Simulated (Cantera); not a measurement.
A closed system holds: 1 mol CHF3, 5.2 mol H2, at 0.120 bar.

These are equilibrium values from Cantera (NASA tables, ideal gas, pure condensed phases), not measurements of a reactor. Candidate condensed phases: C, C6H6, C7H8, C8H18; 95 gas species. Equilibrium is a limit: real reactors are often held back by kinetics, nucleation or transport. All values below are at 898 K.

Base state: H2 0.566, HF 0.422, CH4 0.0123 (mole fractions); condensed: C(graphite).

Task: What changes in the equilibrium state with this change: H2 from 5.2 to 0.31 mol?

Result: 
```
species           before  after
----------------  ------  -----
HF                 0.422  0.824
CF4                <1e-9  0.176
H2                 0.566  <1e-9
CH4               0.0123  <1e-9
C(graphite), mol   0.912  0.655
```
Condensed phases not in the tables: fluorocarbon polymer. Gases not in the tables: C2F6 and larger saturated fluorocarbons.

Task: What changes in the equilibrium state with this change: pressure from 0.120 bar to 1.00 bar?

Result: 
```tsv
species	before	after
H2	0.566	0.479
HF	0.422	0.447
CH4	0.0123	0.0735
H2F2	1.25e-6	1.17e-5
C(graphite), mol	0.912	0.507
```
